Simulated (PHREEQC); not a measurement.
PHREEQC input (ion-association model, phreeqc.dat):

```
SOLUTION 1
  temp 25
  units mmol/kgw
  pH 7 charge
END
USE solution 1
INCREMENTAL_REACTIONS true
KINETICS 1
  Quartz
    -formula SiO2
    -m0 0.023
    -parms 0.62 1
  -steps 312500 312500 312500 312500 312000 313000 313000 312000 312000 313000 313000 312000 312000 313000 313000 312000
  -cvode true
EQUILIBRIUM_PHASES 1
  O2(g) -0.68 10
SELECTED_OUTPUT 1
  -reset false
  -pH true
  -pe true
  -ionic_strength true
  -water true
  -kinetic_reactants Quartz
  -totals Si
  -molalities H+ H4SiO4 OH- O2 H3SiO4- H2SiO4-2
  -saturation_indices Quartz Chalcedony
PRINT
  -reset false
END
```

Selected output (columns that matter, 16 of 16 rows; time (s) added in front):

```
time (s)	pH	mu	Si	m_H4SiO4	si_Quartz	si_Chalcedony	dk_Quartz
312500	6.9974	1.0064e-07	9.0553e-11	9.0421e-11	-6.0633	-6.4924	-9.0553e-11
625000	6.9974	1.0064e-07	1.8111e-10	1.8084e-10	-5.7623	-6.1914	-9.0553e-11
937500	6.9974	1.0064e-07	2.7166e-10	2.7126e-10	-5.5862	-6.0153	-9.0553e-11
1.25e+06	6.9974	1.0064e-07	3.6221e-10	3.6168e-10	-5.4613	-5.8903	-9.0553e-11
1.562e+06	6.9974	1.0064e-07	4.5262e-10	4.5196e-10	-5.3645	-5.7936	-9.0408e-11
1.875e+06	6.9974	1.0064e-07	5.4332e-10	5.4252e-10	-5.2852	-5.7142	-9.0698e-11
2.188e+06	6.9974	1.0064e-07	6.3402e-10	6.3309e-10	-5.2181	-5.6472	-9.0698e-11
2.5e+06	6.9974	1.0064e-07	7.2442e-10	7.2336e-10	-5.1602	-5.5893	-9.0408e-11
2.812e+06	6.9974	1.0064e-07	8.1483e-10	8.1364e-10	-5.1092	-5.5382	-9.0408e-11
3.125e+06	6.9974	1.0064e-07	9.0553e-10	9.042e-10	-5.0633	-5.4924	-9.0698e-11
3.438e+06	6.9974	1.0064e-07	9.9623e-10	9.9477e-10	-5.0219	-5.4509	-9.0697e-11
3.75e+06	6.9974	1.0064e-07	1.0866e-09	1.085e-09	-4.9841	-5.4132	-9.0408e-11
4.062e+06	6.9974	1.0064e-07	1.177e-09	1.1753e-09	-4.9494	-5.3785	-9.0408e-11
4.375e+06	6.9974	1.0064e-07	1.2677e-09	1.2659e-09	-4.9172	-5.3463	-9.0697e-11
4.688e+06	6.9974	1.0064e-07	1.3584e-09	1.3564e-09	-4.8872	-5.3162	-9.0697e-11
5e+06	6.9974	1.0064e-07	1.4488e-09	1.4467e-09	-4.8592	-5.2883	-9.0407e-11
```
